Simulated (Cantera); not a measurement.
Standard-state values (1 bar) from the NASA 1993 polynomials, evaluated with Cantera. Values are per mole of reaction as written; species without (g) are pure solids or liquids, kept so even where they would boil at 1 bar.

Between 300 and 1675 K, where is each reaction favourable under standard conditions?
- Al2O3 ⇌ 2 Al + 3 O(g)


- Al2O3 ⇌ 2 Al + 3 O(g): ΔG° is 2277 kJ at 300 K and 1569 kJ at 1675 K; it stays positive (K < 1). ΔH° is 2449 kJ and ΔS° 526 J/K at 1675 K.
